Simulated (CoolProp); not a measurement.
A single-stage vapour-compression cycle with the fluid: evaporating at 265.15 K (dew point), condensing at 302.15 K (bubble point), superheat 10 K, subcooling 5 K, compressor efficiency 0.9, no pressure losses. The same conditions are run with several fluids, on thermodynamics alone (safety and materials aside).

Computed with CoolProp (reference Helmholtz-energy equation of state of each fluid (R113: Marx 1992; CH3F (R41): Lemmon 2006; R22: Kamei 1995; trans-2-butene: Lemmon 2005; CF3OCH3 (HFE-143m): Akasaka 2012; R1132(E): Akasaka 2024)).

| fluid | cooling COP | pressure ratio | discharge temperature (K) | refrigerating effect (kJ/kg) | volumetric capacity (kJ/m³) |
|---|---|---|---|---|---|
| R113 | 5.91 | 5.20 | 312.7 | 138 | 115 |
| CH3F (R41) | 4.67 | 2.57 | 347.2 | … | 8770 |
| R22 | 5.57 | 3.05 | … | … | … |
| trans-2-butene | 5.86 | … | … | 356 | 641 |
| CF3OCH3 (HFE-143m) | 5.65 | 3.37 | 316.2 | 168 | 1500 |
| R1132(E) | 5.37 | 2.91 | 330.4 | 214 | 4220 |

Task: Complete the blanks.

Result: 
- CH3F (R41), refrigerating effect (kJ/kg): 287
- R22, discharge temperature (K): 334.5
- R22, refrigerating effect (kJ/kg): 180
- R22, volumetric capacity (kJ/m³): 2810
- trans-2-butene, pressure ratio: 3.72
- trans-2-butene, discharge temperature (K): 318.4
